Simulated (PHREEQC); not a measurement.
PHREEQC input (ion-association model, phreeqc.dat):

```
SOLUTION 1
  temp 25
  units mmol/kgw
  pH 7 charge
  N(5) 66
  Pb 16
  K 34
  S(6) 0.12
  Na 0.24
END
```

Output (species under 1e-08 mol/kgw left out):

```
Initial solution 1.

-----------------------------Solution composition------------------------------

	Elements           Molality       Moles

	K                 3.400e-02   3.400e-02
	N(5)              6.600e-02   6.600e-02
	Na                2.400e-04   2.400e-04
	Pb                1.600e-02   1.600e-02
	S(6)              1.200e-04   1.200e-04

----------------------------Description of solution----------------------------

                                       pH  =   4.899      Charge balance
                                       pe  =   4.000
    Specific Conductance (µS/cm,  25°C)  = 7100
                        Density (g/cm³)  =   1.00379
                               Volume (L)  =   1.00494
                        Activity of water  =   0.998
                 Ionic strength (mol/kgw)  =   7.364e-02
                       Mass of water (kg)  =   1.000e+00
                 Total alkalinity (eq/kg)  =  -7.064e-17
                       Temperature (°C)  =  25.00
                  Electrical balance (eq)  =  -6.288e-16
 Percent error, 100*(Cat-|An|)/(Cat+|An|)  =  -0.00
                               Iterations  =   8
                                  Total H  = 1.110125e+02
                                  Total O  = 5.570471e+01

----------------------------Distribution of species----------------------------

                                               Log       Log       Log    mole V
   Species          Molality    Activity  Molality  Activity     Gamma  cm³/mol

   H+              1.506e-05   1.262e-05    -4.822    -4.899    -0.077      0.00
   H2O             5.551e+01   9.981e-01     1.744    -0.001     0.000     18.07
K             3.400e-02
   K+              3.399e-02   2.673e-02    -1.469    -1.573    -0.104      9.21
   KSO4-           5.274e-06   4.254e-06    -5.278    -5.371    -0.093     34.33
N(5)          6.600e-02
   NO3-            6.177e-02   4.804e-02    -1.209    -1.318    -0.109     29.72
   PbNO3+          4.232e-03   3.380e-03    -2.373    -2.471    -0.098     (0)
Na            2.400e-04
   Na+             2.400e-04   1.926e-04    -3.620    -3.715    -0.095     -1.15
   NaSO4-          2.711e-08   2.186e-08    -7.567    -7.660    -0.093     15.89
Pb            1.600e-02
   Pb+2            1.169e-02   4.757e-03    -1.932    -2.323    -0.390    -14.93
   PbNO3+          4.232e-03   3.380e-03    -2.373    -2.471    -0.098     (0)
   PbSO4           5.956e-05   6.058e-05    -4.225    -4.218     0.007     (0)
   PbOH+           9.186e-06   7.337e-06    -5.037    -5.134    -0.098     (0)
   Pb2OH+3         5.905e-06   7.814e-07    -5.229    -6.107    -0.878     (0)
   Pb(SO4)2-2      1.769e-08   7.200e-09    -7.752    -8.143    -0.390     (0)
S(6)          1.200e-04
   PbSO4           5.956e-05   6.058e-05    -4.225    -4.218     0.007     (0)
   SO4-2           5.507e-05   2.265e-05    -4.259    -4.645    -0.386     15.42
   KSO4-           5.274e-06   4.254e-06    -5.278    -5.371    -0.093     34.33
   HSO4-           3.478e-08   2.778e-08    -7.459    -7.556    -0.098     40.50
   NaSO4-          2.711e-08   2.186e-08    -7.567    -7.660    -0.093     15.89
   Pb(SO4)2-2      1.769e-08   7.200e-09    -7.752    -8.143    -0.390     (0)

------------------------------Saturation indices-------------------------------

  Phase               SI** log IAP   log K(298 K,   1 atm)

  Anglesite         0.82     -6.97   -7.79  PbSO4
  H2(g)           -17.85    -20.95   -3.10  H2
  H2O(g)           -1.50     -0.00    1.50  H2O
  O2(g)           -47.59    -50.49   -2.89  O2
  Pb(OH)2          -0.68      7.47    8.15  Pb(OH)2

**For a gas, SI = log10(fugacity). Fugacity = pressure * phi / 1 atm.
  For ideal gases, phi = 1.
```

No solid was allowed to form. The solution is supersaturated, for example in Anglesite, so a real one may precipitate; this is no full list. Rows of some solids may be left out of the saturation table. The pe isn't typed and stays at its default of 4, so the indices of metals, sulfur and redox gases mean little. The printed conductance leaves out ions that have no diffusion coefficient in the database.
